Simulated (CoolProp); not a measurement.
The fluid at 457.34 K and 5.28 MPa is throttled through a valve to 0.15 MPa with no heat exchange. The same conditions are run with several fluids, on thermodynamics alone (safety and materials aside).

Model: reference Helmholtz-energy equation of state of each fluid (isopentane: Lemmon 2006; decamethylcyclopentasiloxane (D5): Thol 2019; 1,2-dichloroethane: Thol 2015; methanol: de Reuck 1993; n-hexane: Thol 2019), in CoolProp.

```tsv
fluid	temperature change (K)	final phase	final density (kg/m³)
isopentane	-105.0	gas	3.84
decamethylcyclopentasiloxane (D5)	+1.2	liquid	776
1,2-dichloroethane	-87.7	two-phase, vapour fraction 0.404	12.4
methanol	-109.4	two-phase, vapour fraction 0.361	4.89
n-hexane	-102.4	two-phase, vapour fraction 0.885	5.28
```
